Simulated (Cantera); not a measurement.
Input (Python, Cantera) and output of one run.

```python
import numpy as np
import cantera as ct

gas_names = """
    H2O2 O NH3 H2 NO
""".split()
cond_names = """
    VN(s) VO(s) VO(L) V(cr) V(L)
""".split()


def load(file, names, dense=False):
    # The tables refer to 1 bar. Condensed volumes are neglected.
    table = {s.name: s for s in ct.Species.list_from_file(file)}
    out = []
    for n in names:
        d = dict(table[n].input_data)
        d["thermo"] = dict(d["thermo"], **{"reference-pressure": 1e5})
        if dense:
            d["equation-of-state"] = {"model": "constant-volume", "density": "1e6 g/cm^3"}
        out.append(ct.Species.from_dict(d))
    return out


species = {s.name: s for s in load("nasa_gas.yaml", gas_names) + load("nasa_condensed.yaml", cond_names)}
# Each term lists the table entries of one substance; the one whose range holds T is used.
reactions = {
    '3 H2O2(g) + 2 VN = 4 O(g) + 2 NH3(g) + 2 VO':
        [(-3, ['H2O2']), (-2, ['VN(s)']), (4, ['O']), (2, ['NH3']), (2, ['VO(s)', 'VO(L)'])],
    '2 V + 3 H2(g) + 2 NO(g) = 2 NH3(g) + 2 VO':
        [(-2, ['V(cr)', 'V(L)']), (-3, ['H2']), (-2, ['NO']), (2, ['NH3']), (2, ['VO(s)', 'VO(L)'])],
}


def pick(names, T):
    return next(species[n] for n in names if species[n].thermo.min_temp <= T <= species[n].thermo.max_temp)


results = []
for label, terms in reactions.items():
    print(label)
    print("     T/K   dH/kJ  dS/(J/K)   dG/kJ   log10 K")
    for T in [300, 775, 825, 875, 925, 975, 1025, 1075, 1125, 1175, 1225, 1275]:
        used = [(nu, pick(names, T)) for nu, names in terms]
        dH = sum(nu * s.thermo.h(T) for nu, s in used) / 1e6
        dS = sum(nu * s.thermo.s(T) for nu, s in used) / 1e3
        dG = dH - T * dS / 1e3
        logK = -dG * 1e6 / (ct.gas_constant * T * np.log(10))
        results.append((label, T, dH, dS, dG, logK, [s.name for _, s in used]))
        print(f"{T:8g} {dH:8.1f} {dS:8.1f} {dG:8.1f} {logK:8.2f}")
```

It prints:

```
3 H2O2(g) + 2 VN = 4 O(g) + 2 NH3(g) + 2 VO
     T/K   dH/kJ  dS/(J/K)   dG/kJ   log10 K
     300    884.6    330.1    785.5  -136.77
     775    898.8    360.4    619.5   -41.76
     825    899.9    361.8    601.5   -38.08
     875    901.1    363.1    583.4   -34.82
     925    902.2    364.3    565.2   -31.91
     975    903.3    365.5    546.9   -29.30
    1025    904.4    366.7    528.6   -26.94
    1075    905.6    367.7    510.3   -24.79
    1125    906.7    368.8    491.8   -22.84
    1175    907.9    369.8    473.4   -21.04
    1225    909.1    370.8    454.9   -19.40
    1275    910.2    371.7    436.3   -17.87
2 V + 3 H2(g) + 2 NO(g) = 2 NH3(g) + 2 VO
     T/K   dH/kJ  dS/(J/K)   dG/kJ   log10 K
     300  -1138.0   -407.9  -1015.7   176.84
     775  -1144.3   -423.3   -816.2    55.01
     825  -1144.1   -423.0   -795.1    50.34
     875  -1143.7   -422.6   -773.9    46.20
     925  -1143.3   -422.1   -752.8    42.51
     975  -1142.7   -421.5   -731.7    39.20
    1025  -1141.9   -420.7   -710.7    36.22
    1075  -1141.1   -419.9   -689.7    33.51
    1125  -1140.1   -419.1   -668.7    31.05
    1175  -1139.1   -418.2   -647.7    28.80
    1225  -1138.0   -417.3   -626.9    26.73
    1275  -1136.8   -416.3   -606.0    24.83
```

Standard-state values (1 bar) from the NASA 1993 polynomials, evaluated with Cantera. VN, VO: taken at fixed stoichiometry. Condensed species are held in their standard states even where they would react or evaporate.
